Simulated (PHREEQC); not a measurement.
Part of a PHREEQC output (ion-association model, phreeqc.dat) (species under 1e-09 mol/kgw left out):

```
Initial solution 1.

-----------------------------Solution composition------------------------------

	Elements           Molality       Moles

	F                 1.600e-01   1.600e-01
	Na                1.657e-01   1.657e-01
	P                 5.700e-03   5.700e-03

----------------------------Description of solution----------------------------

                                       pH  =   5.739      Charge balance
                                       pe  =   4.000
    Specific Conductance (µS/cm,  25°C)  = 13230
                        Density (g/cm³)  =   1.00448
                               Volume (L)  =   1.00290
                        Activity of water  =   0.994
                 Ionic strength (mol/kgw)  =   1.587e-01
                       Mass of water (kg)  =   1.000e+00
                 Total alkalinity (eq/kg)  =  -4.170e-18
                       Temperature (°C)  =  25.00
                  Electrical balance (eq)  =   3.279e-17
 Percent error, 100*(Cat-|An|)/(Cat+|An|)  =   0.00
                               Iterations  =   8
                                  Total H  = 1.110238e+02
                                  Total O  = 5.552902e+01

----------------------------Distribution of species----------------------------

                                               Log       Log       Log    mole V
   Species          Molality    Activity  Molality  Activity     Gamma  cm³/mol

   H+              2.259e-06   1.822e-06    -5.646    -5.739    -0.093      0.00
   OH-             7.615e-09   5.525e-09    -8.118    -8.258    -0.139     -3.59
   H2O             5.551e+01   9.945e-01     1.744    -0.002     0.000     18.07
F             1.600e-01
   F-              1.520e-01   1.103e-01    -0.818    -0.957    -0.139     -0.97
   NaF             7.357e-03   7.631e-03    -2.133    -2.117     0.016      7.26
   HF              2.905e-04   3.014e-04    -3.537    -3.521     0.016     12.50
   HF2-            1.685e-04   1.275e-04    -3.773    -3.894    -0.121     22.41
Na            1.657e-01
   Na+             1.583e-01   1.202e-01    -0.801    -0.920    -0.119     -0.99
   NaF             7.357e-03   7.631e-03    -2.133    -2.117     0.016      7.26
   NaHPO4-         4.184e-05   3.180e-05    -4.378    -4.498    -0.119     44.90
P             5.700e-03
   H2PO4-          5.237e-03   3.981e-03    -2.281    -2.400    -0.119     33.73
   HPO4-2          4.205e-04   1.357e-04    -3.376    -3.868    -0.491      8.09
   NaHPO4-         4.184e-05   3.180e-05    -4.378    -4.498    -0.119     44.90
   H3PO4           1.030e-06   1.068e-06    -5.987    -5.971     0.016     47.41

------------------------------Saturation indices-------------------------------

  Phase               SI** log IAP   log K(298 K,   1 atm)

  H2(g)           -19.53    -22.63   -3.10  H2
  H2O(g)           -1.51     -0.00    1.50  H2O
  O2(g)           -44.23    -47.13   -2.89  O2

**For a gas, SI = log10(fugacity). Fugacity = pressure * phi / 1 atm.
  For ideal gases, phi = 1.
```

**Question.** What share of the F does its main species hold, and what mean charge does dissolved F carry?

**Answer.** F- holds 95 % of the F; over all its species the charge per F is -0.95.

Precipitation was switched off in this run. Rows of some solids may be left out of the saturation table. The pe isn't typed and stays at its default of 4, so the indices of metals, sulfur and redox gases mean little.
